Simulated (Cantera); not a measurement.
**Premixed flame**

A freely propagating, adiabatic, planar premixed flame of CH4 : CO : O2 : N2 = 1 : 0.039 : 2.84 : 11.9 (molar parts), equivalence ratio 0.71, unburnt at 475 K and 2930 Torr; mixture-averaged transport, grid criteria slope 0.08 and curve 0.16, no radiation.

Detailed kinetics in Cantera: GRI-Mech 3.0 (53 species, 325 reactions). Burning velocities carry a grid error of a few per cent, more on coarse grids.

```
z (mm)   T (K)  u (m/s)    x CH4      x CO    x O2  x CH2CO   x H2O2  x C2H
-------  -----  -------  -------  --------  ------  -------  -------  -----
-0.752     476    0.212   0.0633   0.00248   0.180    <1e-8  1.25e-7  <1e-8
-0.502     487    0.216   0.0626   0.00259   0.179  1.24e-7  1.25e-6  <1e-8
-0.376     513    0.228   0.0611   0.00291   0.177  6.18e-7  4.28e-6  <1e-8
-0.251     622    0.278   0.0551   0.00439   0.169  4.51e-6  1.70e-5  <1e-8
-0.125     993    0.446   0.0355    0.0103   0.137  3.18e-5  4.79e-5  <1e-8
-0.0627   1314    0.591   0.0183    0.0160   0.106  7.01e-5  2.85e-5  <1e-8
0         1635    0.734  0.00295    0.0188  0.0728  6.08e-5  1.91e-6  <1e-8
0.0627    1768    0.791  6.34e-5    0.0110  0.0586  3.08e-6  7.83e-7  <1e-8
0.125     1821    0.811  9.64e-7   0.00555  0.0550  6.16e-8  5.77e-7  <1e-8
0.251     1865    0.829    <1e-8   0.00196  0.0531    <1e-8  3.39e-7  <1e-8
0.502     1887    0.838    <1e-8  0.000531  0.0524    <1e-8  1.62e-7  <1e-8
1.00      1894    0.840    <1e-8  0.000140  0.0523    <1e-8  8.73e-8  <1e-8
2.01      1895    0.841    <1e-8   8.04e-5  0.0523    <1e-8  7.47e-8  <1e-8
```
x: mole fraction of selected species; z is measured from the peak of heat release.

```yaml
laminar_burning_velocity: 21.1 cm/s
thermal_thickness: 0.251 mm
peak x(CH2CO): 8.47e-5
peak x(H2O2): 4.87e-5
peak x(C2H): <1e-8
grid_points: 130
```
